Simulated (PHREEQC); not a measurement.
Part of a PHREEQC output (ion-association model, wateq4f.dat) (species under 1e-09 mol/kgw left out):

```
Initial solution 1.

-----------------------------Solution composition------------------------------

	Elements           Molality       Moles

	Al                2.000e-03   2.000e-03
	C(4)              6.100e-03   6.100e-03
	Cl                4.400e-02   4.400e-02
	Na                1.401e-01   1.401e-01
	Ni                2.200e-02   2.200e-02
	S(6)              7.000e-02   7.000e-02

----------------------------Description of solution----------------------------

                                       pH  =   5.306      Charge balance
                                       pe  =   4.000
                        Activity of water  =   0.996
                 Ionic strength (mol/kgw)  =   2.144e-01
                       Mass of water (kg)  =   1.000e+00
                 Total alkalinity (eq/kg)  =   6.100e-03
                       Total CO2 (mol/kg)  =   6.100e-03
                       Temperature (°C)  =  70.00
                  Electrical balance (eq)  =  -1.291e-10
 Percent error, 100*(Cat-|An|)/(Cat+|An|)  =  -0.00
                               Iterations  =   9
                                  Total H  = 1.110183e+02
                                  Total O  = 5.580438e+01

----------------------------Distribution of species----------------------------

                                               Log       Log       Log    mole V
   Species          Molality    Activity  Molality  Activity     Gamma  cm³/mol

   H+              6.340e-06   4.948e-06    -5.198    -5.306    -0.108      0.00
   OH-             4.558e-08   3.101e-08    -7.341    -7.508    -0.167     (0)
   H2O             5.551e+01   9.955e-01     1.744    -0.002     0.000     18.43
Al            2.000e-03
   Al(OH)2+        1.098e-03   7.951e-04    -2.959    -3.100    -0.140     (0)
   Al(OH)4-        4.296e-04   3.028e-04    -3.367    -3.519    -0.152     (0)
   Al(OH)3         2.564e-04   2.693e-04    -3.591    -3.570     0.021     (0)
   AlOH+2          8.962e-05   2.460e-05    -4.048    -4.609    -0.562     (0)
   AlSO4+          7.975e-05   5.621e-05    -4.098    -4.250    -0.152     (0)
   Al(SO4)2-       3.831e-05   2.700e-05    -4.417    -4.569    -0.152     (0)
   Al+3            7.859e-06   8.450e-07    -5.105    -6.073    -0.968     (0)
C(4)          6.100e-03
   CO2             4.908e-03   5.157e-03    -2.309    -2.288     0.021     (0)
   HCO3-           7.045e-04   5.099e-04    -3.152    -3.292    -0.140     (0)
   NiHCO3+         2.967e-04   2.146e-04    -3.528    -3.668    -0.141     (0)
   NiCO3           1.650e-04   1.734e-04    -3.782    -3.761     0.021     (0)
   NaHCO3          2.544e-05   2.673e-05    -4.594    -4.573     0.021     (0)
   NaCO3-          1.322e-07   9.569e-08    -6.879    -7.019    -0.140     (0)
   CO3-2           2.796e-08   7.673e-09    -7.553    -8.115    -0.562     (0)
   Ni(CO3)2-2      8.452e-09   2.312e-09    -8.073    -8.636    -0.563     (0)
Cl            4.400e-02
   Cl-             4.364e-02   2.991e-02    -1.360    -1.524    -0.164     (0)
   NiCl+           3.167e-04   2.290e-04    -3.499    -3.640    -0.141     (0)
   NiCl2           2.367e-05   2.487e-05    -4.626    -4.604     0.021     (0)
Na            1.401e-01
   Na+             1.296e-01   9.320e-02    -0.887    -1.031    -0.143     (0)
   NaSO4-          1.048e-02   7.584e-03    -1.980    -2.120    -0.140     (0)
   NaHCO3          2.544e-05   2.673e-05    -4.594    -4.573     0.021     (0)
   NaCO3-          1.322e-07   9.569e-08    -6.879    -7.019    -0.140     (0)
Ni            2.200e-02
   Ni+2            1.114e-02   3.048e-03    -1.953    -2.516    -0.563     (0)
   NiSO4           1.003e-02   1.054e-02    -1.998    -1.977     0.021     (0)
   NiCl+           3.167e-04   2.290e-04    -3.499    -3.640    -0.141     (0)
   NiHCO3+         2.967e-04   2.146e-04    -3.528    -3.668    -0.141     (0)
   NiCO3           1.650e-04   1.734e-04    -3.782    -3.761     0.021     (0)
   NiCl2           2.367e-05   2.487e-05    -4.626    -4.604     0.021     (0)
   Ni(SO4)2-2      1.873e-05   5.124e-06    -4.727    -5.290    -0.563     (0)
   NiOH+           1.829e-06   1.323e-06    -5.738    -5.879    -0.141     (0)
   Ni(CO3)2-2      8.452e-09   2.312e-09    -8.073    -8.636    -0.563     (0)
S(6)          7.000e-02
   SO4-2           4.927e-02   1.267e-02    -1.307    -1.897    -0.590     (0)
   NaSO4-          1.048e-02   7.584e-03    -1.980    -2.120    -0.140     (0)
   NiSO4           1.003e-02   1.054e-02    -1.998    -1.977     0.021     (0)
   AlSO4+          7.975e-05   5.621e-05    -4.098    -4.250    -0.152     (0)
   Al(SO4)2-       3.831e-05   2.700e-05    -4.417    -4.569    -0.152     (0)
   HSO4-           2.674e-05   1.885e-05    -4.573    -4.725    -0.152     (0)
   Ni(SO4)2-2      1.873e-05   5.124e-06    -4.727    -5.290    -0.563     (0)

------------------------------Saturation indices-------------------------------

  Phase               SI** log IAP   log K(343 K,   1 atm)

  Al(OH)3(a)        1.58      9.84    8.25  Al(OH)3
  Basaluminite      4.15     26.85   22.70  Al4(OH)10SO4
  Boehmite          3.96      9.84    5.88  AlOOH
  Bunsenite        -2.06      8.09   10.15  NiO
  CO2(g)           -0.44     -2.29   -1.85  CO2
  Diaspore          5.33      9.84    4.51  AlOOH
  Gibbsite          3.92      9.84    5.92  Al(OH)3
  H2(g)           -18.61    -21.93   -3.32  H2
  H2O(g)           -0.50     -0.00    0.50  H2O
  Halite           -4.23     -2.55    1.67  NaCl
  Jurbanite         0.56     -2.67   -3.23  AlOHSO4
  Mirabilite       -4.69     -3.98    0.71  Na2SO4:10H2O
  Morenosite       -2.35     -4.43   -2.08  NiSO4:7H2O
  Nahcolite        -4.13     -4.32   -0.19  NaHCO3
  Natron          -10.40    -10.20    0.20  Na2CO3:10H2O
  Ni(OH)2          -5.64      8.09   13.73  Ni(OH)2
  Ni4(OH)6SO4     -12.14     19.86   32.00  Ni4(OH)6SO4
  O2(g)           -32.82    -35.91   -3.09  O2
  Retgersite       -2.49     -4.42   -1.93  NiSO4:6H2O
  Thenardite       -3.72     -3.96   -0.23  Na2SO4
  Thermonatrite   -10.03    -10.18   -0.14  Na2CO3:H2O
  Trona           -11.98    -14.50   -2.53  NaHCO3:Na2CO3:2H2O

**For a gas, SI = log10(fugacity). Fugacity = pressure * phi / 1 atm.
  For ideal gases, phi = 1.
```

### Question
What share of the C does its main species hold, and what mean charge does dissolved C carry?

### Answer
CO2 holds 80 % of the C; over all its species the charge per C is -0.07.

Precipitation was switched off in this run. Examples of supersaturated solids here: Al(OH)3(a), Boehmite (slow to form). Others may be too. Complexes and solids missing from the database can't appear. Away from 25 °C the constants follow the database's enthalpies or fits; those with neither stay at their 25 °C values. Rows of some solids may be left out of the saturation table. The pe isn't typed and stays at its default of 4, so the indices of metals, sulfur and redox gases mean little. Solids whose constants lack an enthalpy keep their 25 °C log K in the table.
